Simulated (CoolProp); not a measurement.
1000 sccm (0 °C, 1 atm) of nitrogen bubbles through liquid acetone at 274.6 K and leaves saturated at a total pressure of 0.15 MPa (ideal gas phase). Each further row changes one setting.

Computed with CoolProp (reference Helmholtz-energy equation of state, Lemmon 2006). It is a short technical equation, of lower accuracy than the large ones.

```json
[
 {"case": "as stated", "vapour pressure (kPa)": "10.0", "mole fraction of vapour": "(withheld)", "delivery (mg/min)": "(withheld)", "delivery (sccm)": "71.7", "change of delivery for a bath 1 K warmer (%)": "5.8"},
 {"case": "bath temperature 279.6 K", "vapour pressure (kPa)": "13.0", "mole fraction of vapour": "(withheld)", "delivery (mg/min)": "(withheld)", "delivery (sccm)": "94.6", "change of delivery for a bath 1 K warmer (%)": "5.6"},
 {"case": "total pressure 0.3 MPa", "vapour pressure (kPa)": "10.0", "mole fraction of vapour": "0.0335", "delivery (mg/min)": "89.7", "delivery (sccm)": "34.6", "change of delivery for a bath 1 K warmer (%)": "(withheld)"}
]
```

**Question.** Complete the blanks.

**Answer.** 
- as stated, mole fraction of vapour: 0.0669
- as stated, delivery (mg/min): 186
- bath temperature 279.6 K, mole fraction of vapour: 0.0865
- bath temperature 279.6 K, delivery (mg/min): 245
- total pressure 0.3 MPa, change of delivery for a bath 1 K warmer (%): 5.5
